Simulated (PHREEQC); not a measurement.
PHREEQC input (Pitzer model, pitzer.dat):

```
SOLUTION 1
  temp 25
  units mol/kgw
  pH 7 charge
  Cl 2.38
  Ca 0.54
  Li 1.3
END
```

Output (species under 1e-12 mol/kgw left out):

```
Initial solution 1.

-----------------------------Solution composition------------------------------

	Elements           Molality       Moles

	Ca                5.400e-01   5.400e-01
	Cl                2.380e+00   2.380e+00
	Li                1.300e+00   1.300e+00

----------------------------Description of solution----------------------------

                                       pH  =   6.425      Charge balance
                                       pe  =   4.000
    Specific Conductance (µS/cm,  25°C)  = 121673
                        Density (g/cm³)  =   1.07121
                               Volume (L)  =   1.04093
                        Activity of water  =   0.916
                 Ionic strength (mol/kgw)  =   2.920e+00
                       Mass of water (kg)  =   1.000e+00
                 Total alkalinity (eq/kg)  =   1.815e-16
                       Temperature (°C)  =  25.00
                  Electrical balance (eq)  =  -1.132e-12
 Percent error, 100*(Cat-|An|)/(Cat+|An|)  =  -0.00
                               Iterations  =   7
                         Gamma iterations  =   4
                      Osmotic coefficient  =   1.15324
                         Density of water  =   0.99704
                                  Total H  = 1.110124e+02
                                  Total O  = 5.550622e+01

----------------------------Distribution of species----------------------------

                                                    MacInnes  MacInnes
                                MacInnes       Log       Log       Log    mole V
   Species          Molality    Activity  Molality  Activity     Gamma  cm³/mol

   OH-             2.021e-07   2.469e-08    -6.694    -7.607    -0.913      0.66
   H+              2.021e-07   3.755e-07    -6.694    -6.425     0.269      0.00
   H2O             5.551e+01   9.161e-01     1.744    -0.038     0.000     18.07
Ca            5.400e-01
   Ca+2            5.400e-01   3.056e-01    -0.268    -0.515    -0.247    -15.52
Cl            2.380e+00
   Cl-             2.380e+00   1.356e+00     0.377     0.132    -0.244     19.53
Li            1.300e+00
   Li+             1.300e+00   1.999e+00     0.114     0.301     0.187     -0.11

------------------------------Saturation indices-------------------------------

  Phase               SI** log IAP   log K(298 K,   1 atm)

  H2O(g)           -1.54     -0.04    1.50  H2O
  Portlandite     -10.54    -15.73   -5.19  Ca(OH)2

**For a gas, SI = log10(fugacity). Fugacity = pressure * phi / 1 atm.
  For ideal gases, phi = 1.
```

Precipitation was switched off in this run. Rows of some solids may be left out of the saturation table. The pe isn't typed and stays at its default of 4, so the indices of metals, sulfur and redox gases mean little.
